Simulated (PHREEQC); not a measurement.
Part of a PHREEQC output (ion-association model, wateq4f.dat) (species under 1e-09 mol/kgw left out):

```
Initial solution 1.

-----------------------------Solution composition------------------------------

	Elements           Molality       Moles

	B                 3.200e-02   3.200e-02
	Cl                7.400e-04   7.400e-04
	Cu(2)             1.600e-02   1.600e-02
	F                 1.280e-01   1.280e-01

----------------------------Description of solution----------------------------

                                       pH  =   2.751      Charge balance
                                       pe  =   4.000
                        Activity of water  =   0.999
                 Ionic strength (mol/kgw)  =   4.932e-02
                       Mass of water (kg)  =   1.000e+00
                 Total alkalinity (eq/kg)  =  -9.674e-02
                       Temperature (°C)  =  35.00
                  Electrical balance (eq)  =   6.288e-11
 Percent error, 100*(Cat-|An|)/(Cat+|An|)  =   0.00
                               Iterations  =  11
                                  Total H  = 1.110287e+02
                                  Total O  = 5.551399e+01

----------------------------Distribution of species----------------------------

                                               Log       Log       Log    mole V
   Species          Molality    Activity  Molality  Activity     Gamma  cm³/mol

   H+              2.080e-03   1.772e-03    -2.682    -2.751    -0.069      0.00
   H2O             5.551e+01   9.990e-01     1.744    -0.000     0.000     18.12
B             3.200e-02
   BF4-            2.788e-02   2.228e-02    -1.555    -1.652    -0.097     (0)
   BF3OH-          1.982e-03   1.584e-03    -2.703    -2.800    -0.097     (0)
   H3BO3           1.516e-03   1.534e-03    -2.819    -2.814     0.005     (0)
   BF2(OH)2-       6.169e-04   4.929e-04    -3.210    -3.307    -0.097     (0)
   BF(OH)3-        1.667e-06   1.332e-06    -5.778    -5.875    -0.097     (0)
Cl            7.400e-04
   Cl-             7.169e-04   5.814e-04    -3.145    -3.236    -0.091     (0)
   CuCl+           2.305e-05   1.877e-05    -4.637    -4.726    -0.089     (0)
   CuCl2           6.435e-09   6.508e-09    -8.191    -8.187     0.005     (0)
Cu(2)         1.600e-02
   Cu+2            1.562e-02   7.470e-03    -1.806    -2.127    -0.320     (0)
   CuF+            3.576e-04   2.929e-04    -3.447    -3.533    -0.087     (0)
   CuCl+           2.305e-05   1.877e-05    -4.637    -4.726    -0.089     (0)
   CuOH+           5.171e-08   4.211e-08    -7.286    -7.376    -0.089     (0)
   CuCl2           6.435e-09   6.508e-09    -8.191    -8.187     0.005     (0)
   Cu2(OH)2+2      4.505e-09   2.028e-09    -8.346    -8.693    -0.347     (0)
F             1.280e-01
   BF4-            2.788e-02   2.228e-02    -1.555    -1.652    -0.097     (0)
   HF              6.225e-03   6.296e-03    -2.206    -2.201     0.005     (0)
   F-              2.435e-03   1.972e-03    -2.613    -2.705    -0.092     (0)
   BF3OH-          1.982e-03   1.584e-03    -2.703    -2.800    -0.097     (0)
   BF2(OH)2-       6.169e-04   4.929e-04    -3.210    -3.307    -0.097     (0)
   CuF+            3.576e-04   2.929e-04    -3.447    -3.533    -0.087     (0)
   H2F2            7.075e-05   7.156e-05    -4.150    -4.145     0.005     (0)
   HF2-            6.282e-05   5.086e-05    -4.202    -4.294    -0.092     (0)
   BF(OH)3-        1.667e-06   1.332e-06    -5.778    -5.875    -0.097     (0)

------------------------------Saturation indices-------------------------------

  Phase               SI** log IAP   log K(308 K,   1 atm)

  Atacamite        -6.13      0.76    6.90  Cu2(OH)3Cl
  Cu(OH)2          -4.90      3.38    8.28  Cu(OH)2
  CuF2             -6.60     -7.54   -0.94  CuF2
  CuF2:2H2O        -2.90     -7.54   -4.64  CuF2:2H2O
  H2(g)           -13.50    -16.69   -3.19  H2
  H2O(g)           -1.26     -0.00    1.26  H2O
  Melanothallite  -12.03     -8.60    3.44  CuCl2
  O2(g)           -52.91    -55.87   -2.96  O2
  Tenorite         -3.88      3.38    7.26  CuO

**For a gas, SI = log10(fugacity). Fugacity = pressure * phi / 1 atm.
  For ideal gases, phi = 1.
```

Task: What share of the B does its main species hold, and what mean charge does dissolved B carry?

Result: BF4- holds 87 % of the B; over all its species the charge per B is -0.95.

Precipitation was switched off in this run. Real BF4- forms and hydrolyses slowly; the run takes it at equilibrium. Rows of some solids may be left out of the saturation table. The pe isn't typed and stays at its default of 4, so the indices of metals, sulfur and redox gases mean little. Solids whose constants lack an enthalpy keep their 25 °C log K in the table.
